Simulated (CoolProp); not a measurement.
R1123 at 298.15 K and 1.26 MPa is throttled through a valve to 0.829 MPa with no heat exchange. Each further row changes one setting.

Model: reference Helmholtz-energy equation of state, Akasaka 2020, in CoolProp.

```csv
case,temperature change (K),final density (kg/m³)
as stated,___,___
outlet pressure 0.249 MPa,___,___
outlet pressure 1.08 MPa,___,___
```

Some entries are withheld; supply them.


- as stated, temperature change (K): -6.6
- as stated, final density (kg/m³): 31.4
- outlet pressure 0.249 MPa, temperature change (K): -15.6
- outlet pressure 0.249 MPa, final density (kg/m³): 9.00
- outlet pressure 1.08 MPa, temperature change (K): -2.7
- outlet pressure 1.08 MPa, final density (kg/m³): 41.8
